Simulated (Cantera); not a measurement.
Source: NASA polynomial tables (part measured, part estimated), evaluated in Cantera. Values are per mole of reaction as written; species without (g) are pure solids or liquids, kept so even where they would boil at 1 bar.

Between 300 and 1025 K, where is each reaction favourable under standard conditions?
- 2 NH3(g) + 4 SrO ⇌ 2 NO2(g) + 3 H2(g) + 4 Sr


- 2 NH3(g) + 4 SrO ⇌ 2 NO2(g) + 3 H2(g) + 4 Sr: ΔG° is 2383 kJ at 300 K and 2028 kJ at 1025 K; it stays positive (K < 1). ΔH° is 2530 kJ and ΔS° 490 J/K at 1025 K.
